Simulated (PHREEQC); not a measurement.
PHREEQC input (ion-association model, phreeqc.dat):

```
SOLUTION 1
  temp 20
  units mol/kgw
  pH 7 charge
  S(-2) 0.0091
  Na 0.0091
END
```

Output (species under 1e-08 mol/kgw left out):

```
Initial solution 1.

-----------------------------Solution composition------------------------------

	Elements           Molality       Moles

	Na                9.100e-03   9.100e-03
	S(-2)             9.100e-03   9.100e-03

----------------------------Description of solution----------------------------

                                       pH  =   9.495      Charge balance
                                       pe  =   4.000
    Specific Conductance (µS/cm,  20°C)  = 871
                        Density (g/cm³)  =   0.99854
                               Volume (L)  =   1.00197
                        Activity of water  =   1.000
                 Ionic strength (mol/kgw)  =   9.103e-03
                       Mass of water (kg)  =   1.000e+00
                 Total alkalinity (eq/kg)  =   9.100e-03
                       Temperature (°C)  =  20.00
                  Electrical balance (eq)  =   1.158e-15
 Percent error, 100*(Cat-|An|)/(Cat+|An|)  =   0.00
                               Iterations  =   8
                                  Total H  = 1.110216e+02
                                  Total O  = 5.550624e+01

----------------------------Distribution of species----------------------------

                                               Log       Log       Log    mole V
   Species          Molality    Activity  Molality  Activity     Gamma  cm³/mol

   OH-             2.362e-05   2.137e-05    -4.627    -4.670    -0.043     -4.26
   H2O             5.551e+01   9.997e-01     1.744    -0.000     0.000     18.05
Na            9.100e-03
   Na+             9.100e-03   8.260e-03    -2.041    -2.083    -0.042     -1.67
S(-2)         9.100e-03
   HS-             9.070e-03   8.206e-03    -2.042    -2.086    -0.043     20.41
   H2S             2.683e-05   2.689e-05    -4.571    -4.570     0.001     37.14
   S-2             3.208e-06   2.185e-06    -5.494    -5.661    -0.167     (0)

------------------------------Saturation indices-------------------------------

  Phase               SI** log IAP   log K(293 K,   1 atm)

  H2(g)           -27.03    -30.12   -3.09  H2
  H2O(g)           -1.63     -0.00    1.63  H2O
  H2S(g)           -3.58    -11.58   -8.00  H2S
  O2(g)           -30.93    -33.79   -2.85  O2
  Sulfur           17.42     22.42    5.00  S

**For a gas, SI = log10(fugacity). Fugacity = pressure * phi / 1 atm.
  For ideal gases, phi = 1.
```

Precipitation was switched off in this run. Rows of some solids may be left out of the saturation table. The pe isn't typed and stays at its default of 4, so the indices of metals, sulfur and redox gases mean little.
